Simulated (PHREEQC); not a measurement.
**Brine: an equilibrium model**

Make-up at 25 °C: 2.9 mol/kgw H2SO4, 0.017 mol/kgw Na2B4O7 and 0.00054 mol/kgw H4SiO4. Closed to the air; pH follows from the charge balance.

The numbers come from PHREEQC with the Pitzer model, pitzer.dat.

### Question
Give the saturation index SI = log(IAP/K) of Thenardite (Na2SO4), Mirabilite (Na2SO4:10H2O), before anything precipitates. Which could form?

### Answer
Thenardite -4.94; Mirabilite -4.67. All of them are undersaturated. (pH -1.07.)

In brines, pH and single-ion activities rest on the MacInnes convention.

A positive SI says that a solid can form, not how fast.
